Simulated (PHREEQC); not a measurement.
Make-up at 25 °C: 0.59 mol/kgw Na2SO4, 0.08 mol/kgw KCl and 1.1 mol/kgw NaCl. Closed to the air; pH follows from the charge balance.

All values are PHREEQC results (Pitzer model, pitzer.dat), not measurements.

Problem. Give the saturation index SI = log(IAP/K) of Arcanite (K2SO4), Halite (NaCl), before anything precipitates. Which could form?

Solution. Arcanite -2.66; Halite -1.62. All of them are undersaturated.
